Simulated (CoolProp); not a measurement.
Acetone at 293.15 K and 0.0124 MPa is throttled through a valve to 0.00167 MPa with no heat exchange. Each further row changes one setting.

Values from CoolProp's reference Helmholtz-energy equation of state, Lemmon 2006. It is a short technical equation, of lower accuracy than the large ones.

```
case                          temperature change (K)  final density (kg/m³)
----------------------------  ----------------------  ---------------------
as stated                                       -1.7                      …
outlet pressure 0.000501 MPa                    -1.9                 0.0120
outlet pressure 0.00217 MPa                        …                      …
```

Some entries are withheld; supply them.


- as stated, final density (kg/m³): 0.0401
- outlet pressure 0.00217 MPa, temperature change (K): -1.6
- outlet pressure 0.00217 MPa, final density (kg/m³): 0.0521
